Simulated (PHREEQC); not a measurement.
PHREEQC input (ion-association model, wateq4f.dat):

```
SOLUTION_SPECIES
  PO4-3 + 3H+ = H3PO4  # constants of phreeqc.dat
    -log_k 21.721
    -delta_h -10.1 kJ
SOLUTION 1
  temp 25
  units mg/L
  pH 2.37
  pe 12.1
  Na 596
  K 8.56
  Ca 89.4
  Mg 111
  Cl 130 charge
  S(6) 2200 as SO4
  P 4.75 as PO4
  Ni 2.72
END
```

Output (species under 1e-08 mol/kgw left out):

```
Initial solution 1.

-----------------------------Solution composition------------------------------

	Elements           Molality       Moles

	Ca                2.238e-03   2.238e-03
	Cl                2.577e-03   2.577e-03  Charge balance
	K                 2.196e-04   2.196e-04
	Mg                4.580e-03   4.580e-03
	Na                2.601e-02   2.601e-02
	Ni                4.648e-05   4.648e-05
	P                 5.017e-05   5.017e-05
	S(6)              2.297e-02   2.297e-02

----------------------------Description of solution----------------------------

                                       pH  =   2.370
                                       pe  =  12.100
                        Activity of water  =   0.999
                 Ionic strength (mol/kgw)  =   5.814e-02
                       Mass of water (kg)  =   1.000e+00
                 Total alkalinity (eq/kg)  =  -8.621e-03
                       Temperature (°C)  =  25.00
                  Electrical balance (eq)  =   1.693e-15
 Percent error, 100*(Cat-|An|)/(Cat+|An|)  =   0.00
                               Iterations  =  10
                                  Total H  = 1.110212e+02
                                  Total O  = 5.559831e+01

----------------------------Distribution of species----------------------------

                                               Log       Log       Log    mole V
   Species          Molality    Activity  Molality  Activity     Gamma  cm³/mol

   H+              5.033e-03   4.266e-03    -2.298    -2.370    -0.072      0.00
   H2O             5.551e+01   9.990e-01     1.744    -0.000     0.000     18.07
Ca            2.238e-03
   Ca+2            1.364e-03   6.197e-04    -2.865    -3.208    -0.343     (0)
   CaSO4           8.463e-04   8.577e-04    -3.072    -3.067     0.006     (0)
   CaHSO4+         2.638e-05   2.144e-05    -4.579    -4.669    -0.090     (0)
   CaH2PO4+        5.086e-07   4.171e-07    -6.294    -6.380    -0.086     (0)
Cl            2.577e-03
   Cl-             2.577e-03   2.069e-03    -2.589    -2.684    -0.095     (0)
   NiCl+           8.173e-08   6.640e-08    -7.088    -7.178    -0.090     (0)
K             2.196e-04
   K+              2.096e-04   1.683e-04    -3.679    -3.774    -0.095     (0)
   KSO4-           1.000e-05   8.202e-06    -5.000    -5.086    -0.086     (0)
Mg            4.580e-03
   Mg+2            2.618e-03   1.222e-03    -2.582    -2.913    -0.331     (0)
   MgSO4           1.961e-03   1.987e-03    -2.708    -2.702     0.006     (0)
   MgH2PO4+        1.277e-06   1.047e-06    -5.894    -5.980    -0.086     (0)
Na            2.601e-02
   Na+             2.514e-02   2.048e-02    -1.600    -1.689    -0.089     (0)
   NaSO4-          8.682e-04   7.120e-04    -3.061    -3.148    -0.086     (0)
Ni            4.648e-05
   Ni+2            2.932e-05   1.278e-05    -4.533    -4.894    -0.361     (0)
   NiSO4           1.705e-05   1.728e-05    -4.768    -4.762     0.006     (0)
   NiCl+           8.173e-08   6.640e-08    -7.088    -7.178    -0.090     (0)
   Ni(SO4)2-2      1.478e-08   6.439e-09    -7.830    -8.191    -0.361     (0)
P             5.017e-05
   H2PO4-          3.208e-05   2.631e-05    -4.494    -4.580    -0.086     (0)
   H3PO4           1.630e-05   1.652e-05    -4.788    -4.782     0.006     (0)
   MgH2PO4+        1.277e-06   1.047e-06    -5.894    -5.980    -0.086     (0)
   CaH2PO4+        5.086e-07   4.171e-07    -6.294    -6.380    -0.086     (0)
S(6)          2.297e-02
   SO4-2           1.570e-02   6.937e-03    -1.804    -2.159    -0.355     (0)
   HSO4-           3.545e-03   2.877e-03    -2.450    -2.541    -0.091     (0)
   MgSO4           1.961e-03   1.987e-03    -2.708    -2.702     0.006     (0)
   NaSO4-          8.682e-04   7.120e-04    -3.061    -3.148    -0.086     (0)
   CaSO4           8.463e-04   8.577e-04    -3.072    -3.067     0.006     (0)
   CaHSO4+         2.638e-05   2.144e-05    -4.579    -4.669    -0.090     (0)
   NiSO4           1.705e-05   1.728e-05    -4.768    -4.762     0.006     (0)
   KSO4-           1.000e-05   8.202e-06    -5.000    -5.086    -0.086     (0)
   Ni(SO4)2-2      1.478e-08   6.439e-09    -7.830    -8.191    -0.361     (0)

------------------------------Saturation indices-------------------------------

  Phase               SI** log IAP   log K(298 K,   1 atm)

  Brucite         -15.01      1.83   16.84  Mg(OH)2
  Bunsenite       -12.60     -0.15   12.45  NiO
  Epsomite         -2.93     -5.07   -2.14  MgSO4:7H2O
  Gypsum           -0.79     -5.37   -4.58  CaSO4:2H2O
  H2(g)           -28.94    -32.09   -3.15  H2
  H2O(g)           -1.51     -0.00    1.51  H2O
  Halite           -5.95     -4.37    1.58  NaCl
  Hydroxyapatite  -31.39    -34.81   -3.42  Ca5(PO4)3OH
  Mirabilite       -4.43     -5.54   -1.11  Na2SO4:10H2O
  Morenosite       -4.70     -7.06   -2.36  NiSO4:7H2O
  Ni(OH)2         -10.95     -0.15   10.80  Ni(OH)2
  Ni3(PO4)2       -22.17    -53.47  -31.30  Ni3(PO4)2
  Ni4(OH)6SO4     -39.52     -7.52   32.00  Ni4(OH)6SO4
  O2(g)           -25.31    -28.20   -2.89  O2
  Portlandite     -21.27      1.53   22.80  Ca(OH)2
  Retgersite       -5.02     -7.06   -2.04  NiSO4:6H2O
  Thenardite       -5.36     -5.54   -0.18  Na2SO4

**For a gas, SI = log10(fugacity). Fugacity = pressure * phi / 1 atm.
  For ideal gases, phi = 1.
```

No solid was allowed to form. Complexes and solids missing from the database can't appear. H3PO4, which wateq4f.dat lacks, is added to it with the constant of phreeqc.dat. The database has no phosphate complexes of Ni. Rows of some solids may be left out of the saturation table.
